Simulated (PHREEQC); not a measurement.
PHREEQC input (ion-association model, wateq4f.dat):

```
SOLUTION 1
  temp 25
  units mmol/kgw
  pH 7 charge
  N(5) 11
  Pb 4.6
  Na 87.8
  S(6) 43
END
```

Output (species under 1e-12 mol/kgw left out):

```
Initial solution 1.

-----------------------------Solution composition------------------------------

	Elements           Molality       Moles

	N(5)              1.100e-02   1.100e-02
	Na                8.780e-02   8.780e-02
	Pb                4.600e-03   4.600e-03
	S(6)              4.300e-02   4.300e-02

----------------------------Description of solution----------------------------

                                       pH  =   5.686      Charge balance
                                       pe  =   4.000
                        Activity of water  =   0.998
                 Ionic strength (mol/kgw)  =   1.213e-01
                       Mass of water (kg)  =   1.000e+00
                 Total alkalinity (eq/kg)  =   2.141e-17
                       Temperature (°C)  =  25.00
                  Electrical balance (eq)  =  -2.776e-17
 Percent error, 100*(Cat-|An|)/(Cat+|An|)  =  -0.00
                               Iterations  =   8
                                  Total H  = 1.110124e+02
                                  Total O  = 5.571122e+01

----------------------------Distribution of species----------------------------

                                               Log       Log       Log    mole V
   Species          Molality    Activity  Molality  Activity     Gamma  cm³/mol

   H+              2.521e-06   2.061e-06    -5.598    -5.686    -0.088      0.00
   OH-             6.491e-09   4.847e-09    -8.188    -8.315    -0.127     (0)
   H2O             5.551e+01   9.977e-01     1.744    -0.001     0.000     18.07
N(5)          1.100e-02
   NO3-            1.093e-02   8.063e-03    -1.961    -2.093    -0.132     (0)
   PbNO3+          6.628e-05   5.108e-05    -4.179    -4.292    -0.113     (0)
Na            8.780e-02
   Na+             8.287e-02   6.392e-02    -1.082    -1.194    -0.113     (0)
   NaSO4-          4.932e-03   3.830e-03    -2.307    -2.417    -0.110     (0)
Pb            4.600e-03
   PbSO4           2.800e-03   2.880e-03    -2.553    -2.541     0.012     (0)
   Pb+2            1.215e-03   4.283e-04    -2.916    -3.368    -0.453     (0)
   Pb(SO4)2-2      5.126e-04   1.807e-04    -3.290    -3.743    -0.453     (0)
   PbNO3+          6.628e-05   5.108e-05    -4.179    -4.292    -0.113     (0)
   PbOH+           5.246e-06   4.043e-06    -5.280    -5.393    -0.113     (0)
   Pb2OH+3         4.047e-07   3.876e-08    -6.393    -7.412    -1.019     (0)
   Pb(OH)2         7.405e-10   7.614e-10    -9.130    -9.118     0.012     (0)
   Pb3(OH)4+2      1.613e-11   5.688e-12   -10.792   -11.245    -0.453     (0)
S(6)          4.300e-02
   SO4-2           3.424e-02   1.196e-02    -1.465    -1.922    -0.457     (0)
   NaSO4-          4.932e-03   3.830e-03    -2.307    -2.417    -0.110     (0)
   PbSO4           2.800e-03   2.880e-03    -2.553    -2.541     0.012     (0)
   Pb(SO4)2-2      5.126e-04   1.807e-04    -3.290    -3.743    -0.453     (0)
   HSO4-           3.138e-06   2.396e-06    -5.503    -5.621    -0.117     (0)

------------------------------Saturation indices-------------------------------

  Phase               SI** log IAP   log K(298 K,   1 atm)

  Anglesite         2.50     -5.29   -7.79  PbSO4
  H2(g)           -19.37    -22.52   -3.15  H2
  H2O(g)           -1.51     -0.00    1.51  H2O
  Larnakite         2.99      2.71   -0.28  PbO:PbSO4
  Litharge         -4.72      8.00   12.72  PbO
  Massicot         -4.91      8.00   12.91  PbO
  Minium          -30.31     43.38   73.69  Pb3O4
  Mirabilite       -3.21     -4.32   -1.11  Na2SO4:10H2O
  O2(g)           -44.45    -47.34   -2.89  O2
  Pb(OH)2          -0.15      8.00    8.15  Pb(OH)2
  Pb2O(OH)2       -10.20     16.00   26.20  PbO:Pb(OH)2
  Pb2O3           -25.66     35.38   61.04  Pb2O3
  Pb3O2SO4          0.31     10.71   10.40  PbSO4:2PbO
  Pb4(OH)6SO4      -2.39     18.71   21.10  Pb4(OH)6SO4
  Pb4O3SO4         -3.38     18.72   22.10  PbSO4:3PbO
  PbMetal         -15.64    -11.37    4.27  Pb
  PbO:0.3H2O       -4.98      8.00   12.98  PbO:0.33H2O
  Plattnerite     -21.93     27.37   49.30  PbO2
  Thenardite       -4.13     -4.31   -0.18  Na2SO4

**For a gas, SI = log10(fugacity). Fugacity = pressure * phi / 1 atm.
  For ideal gases, phi = 1.
```

This is a speciation only: nothing precipitates in the calculation. The solution is supersaturated, for example in Anglesite, Larnakite, so a real one may precipitate; this is no full list. Rows of some solids may be left out of the saturation table. The pe isn't typed and stays at its default of 4, so the indices of metals, sulfur and redox gases mean little.
